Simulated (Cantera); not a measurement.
Mixture: C₂H₄ : O₂ : N₂ = 1 : 1.67 : 6.27 (molar parts), at 0.670 bar, adiabatic and at constant pressure. Ignition delay is the time to a rise of 400 K.

Detailed kinetics in Cantera: GRI-Mech 3.0 (53 species, 325 reactions). GRI-Mech 3.0 was tuned for natural gas; its chemistry of ethylene as a main component is partial and can be far from experiment. Where the delays flatten at high temperature, the 400 K rule measures the pace of heat release, not the induction time.

### Question
What does this change do: constant volume in place of constant pressure?

### Answer
```csv
quantity,before,after
delay at 1300 K,0.131 ms,0.127 ms
delay at 1350 K,88.5 µs,84.9 µs
delay at 1400 K,64.8 µs,61.8 µs
delay at 1450 K,50.0 µs,47.3 µs
delay at 1500 K,40.0 µs,37.7 µs
delay at 1550 K,32.9 µs,30.8 µs
apparent activation energy between 1450 and 1550 K,78 kJ/mol,81 kJ/mol
```
